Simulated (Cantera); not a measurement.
Thermodynamics of silicon carbide growth, feed SiCl4 + C2H2 + H2

Charge: 1 mol SiCl4, 0.035 mol C2H2, a varied amount of H2, at 0.00130 bar.

Equilibrium computed with Cantera from the NASA thermochemical tables; the gas is ideal and each condensed phase is pure. Candidate condensed phases: C, C6H6, C7H8, C8H18, Si, SiC; 109 gas species. Mutual solubility and eutectic melting of coexisting phases are not modelled. The tables' values for SiCl3 are old estimates. Rates play no part.

Map the stable condensed phases over T = 900, 1050, 1200, 1350, 1500, 1650, 1800, 1950, 2100, 2250 K and n(H2) in mol = 16, 22, 30, 42, 57, 78, 110, 150, 200, 270, 380, 510, 710.


```
T in K \ n(H2) in mol
          16  22  30  42  57  78 110 150 200 270 380 510 710
   2250    A   A   A   A   A   A   A   A   A   A   A   A   A
   2100    B   B   B   A   A   A   A   A   A   A   A   A   A
   1950    B   B   B   B   B   B   B   B   B   B   A   A   A
   1800    B   C   C   C   C   C   C   C   C   C   B   B   B
   1650    B   C   C   C   C   C   C   C   C   C   C   C   C
   1500    B   C   C   C   C   C   C   C   C   C   C   C   C
   1350    C   C   C   C   C   C   C   C   C   C   C   C   C
   1200    C   C   C   C   C   C   C   C   C   C   C   C   C
   1050    C   C   C   C   C   C   C   C   C   C   C   C   C
    900    B   B   C   C   C   C   C   C   C   C   C   C   C
```
A: gas only; B: SiC; C: Si + SiC.
